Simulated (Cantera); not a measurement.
# Reactions in the system C-Cu-H-O

Standard-state values (1 bar) from the NASA 1993 polynomials, evaluated with Cantera. Values are per mole of reaction as written; species without (g) are pure solids or liquids, kept so even where they would boil at 1 bar.

5 Cu + 10 C2H5OH(g) → C2H2(g) + 5 Cu(OH)2 + 6 C3H8(g)

```
T (K)  ΔH° (kJ)  ΔS° (J/K)  ΔG° (kJ)  log10 K
-----  --------  ---------  --------  -------
398      -284.3     -554.9     -63.5     8.33
448      -275.8     -534.7     -36.2     4.22
498      -267.6     -517.3      -9.9     1.04
548      -259.6     -502.0      15.5    -1.48
598      -251.7     -488.3      40.3    -3.52
648      -244.0     -476.0      64.4    -5.19
698      -236.4     -464.6      87.9    -6.58
748      -228.8     -454.1     110.9    -7.74
798      -221.2     -444.2     133.3    -8.73
848      -213.6     -435.0     155.3    -9.57
898      -205.9     -426.2     176.8   -10.29
```
